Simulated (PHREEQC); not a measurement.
PHREEQC input (ion-association model, phreeqc.dat):

```
SOLUTION 1
  temp 25
  units mol/kgw
  pH 7 charge
  S(6) 0.0021
  Ca 0.0021
  F 0.0074
  Na 0.0074
  Si 5.7e-06
END
```

Output (species under 1e-10 mol/kgw left out):

```
Initial solution 1.

-----------------------------Solution composition------------------------------

	Elements           Molality       Moles

	Ca                2.100e-03   2.100e-03
	F                 7.400e-03   7.400e-03
	Na                7.400e-03   7.400e-03
	S(6)              2.100e-03   2.100e-03
	Si                5.700e-06   5.700e-06

----------------------------Description of solution----------------------------

                                       pH  =   7.475      Charge balance
                                       pe  =   4.000
    Specific Conductance (µS/cm,  25°C)  = 1145
                        Density (g/cm³)  =   0.99766
                               Volume (L)  =   1.00294
                        Activity of water  =   1.000
                 Ionic strength (mol/kgw)  =   1.476e-02
                       Mass of water (kg)  =   1.000e+00
                 Total alkalinity (eq/kg)  =  -1.015e-19
                       Temperature (°C)  =  25.00
                  Electrical balance (eq)  =   6.443e-18
 Percent error, 100*(Cat-|An|)/(Cat+|An|)  =   0.00
                               Iterations  =   4
                                  Total H  = 1.110125e+02
                                  Total O  = 5.551464e+01

----------------------------Distribution of species----------------------------

                                               Log       Log       Log    mole V
   Species          Molality    Activity  Molality  Activity     Gamma  cm³/mol

   OH-             3.420e-07   3.018e-07    -6.466    -6.520    -0.054     -4.01
   H+              3.724e-08   3.353e-08    -7.429    -7.475    -0.046      0.00
   H2O             5.551e+01   9.997e-01     1.744    -0.000     0.000     18.07
Ca            2.100e-03
   Ca+2            1.866e-03   1.166e-03    -2.729    -2.933    -0.204    -17.87
   CaSO4           2.340e-04   2.348e-04    -3.631    -3.629     0.001      7.50
   CaOH+           6.519e-09   5.770e-09    -8.186    -8.239    -0.053     (0)
F             7.400e-03
   F-              7.375e-03   6.508e-03    -2.132    -2.187    -0.054     -1.23
   NaF             2.428e-05   2.436e-05    -4.615    -4.613     0.001      7.26
   HF              3.261e-07   3.272e-07    -6.487    -6.485     0.001     12.50
   HF2-            9.231e-09   8.171e-09    -8.035    -8.088    -0.053     22.15
Na            7.400e-03
   Na+             7.334e-03   6.506e-03    -2.135    -2.187    -0.052     -1.35
   NaSO4-          4.151e-05   3.692e-05    -4.382    -4.433    -0.051     14.52
   NaF             2.428e-05   2.436e-05    -4.615    -4.613     0.001      7.26
S(6)          2.100e-03
   SO4-2           1.824e-03   1.132e-03    -2.739    -2.946    -0.207     14.85
   CaSO4           2.340e-04   2.348e-04    -3.631    -3.629     0.001      7.50
   NaSO4-          4.151e-05   3.692e-05    -4.382    -4.433    -0.051     14.52
   HSO4-           4.170e-09   3.691e-09    -8.380    -8.433    -0.053     40.36
Si            5.700e-06
   H4SiO4          5.672e-06   5.691e-06    -5.246    -5.245     0.001     52.08
   H3SiO4-         2.830e-08   2.503e-08    -7.548    -7.602    -0.053     28.06

------------------------------Saturation indices-------------------------------

  Phase               SI** log IAP   log K(298 K,   1 atm)

  Chalcedony       -1.69     -5.24   -3.55  SiO2
  Fluorite          3.29     -7.31  -10.60  CaF2
  Gypsum           -1.30     -5.88   -4.58  CaSO4:2H2O
  H2(g)           -23.00    -26.10   -3.10  H2
  H2O(g)           -1.50     -0.00    1.50  H2O
  O2(g)           -37.29    -40.18   -2.89  O2
  Quartz           -1.26     -5.24   -3.98  SiO2
  SiO2(a)          -2.53     -5.24   -2.71  SiO2

**For a gas, SI = log10(fugacity). Fugacity = pressure * phi / 1 atm.
  For ideal gases, phi = 1.
```

No solid was allowed to form. The solution is supersaturated, for example in Fluorite, so a real one may precipitate; this is no full list. Complexes and solids missing from the database can't appear. SiF6-2 is the database's only silicon fluoride. Rows of some solids may be left out of the saturation table. The pe isn't typed and stays at its default of 4, so the indices of metals, sulfur and redox gases mean little.
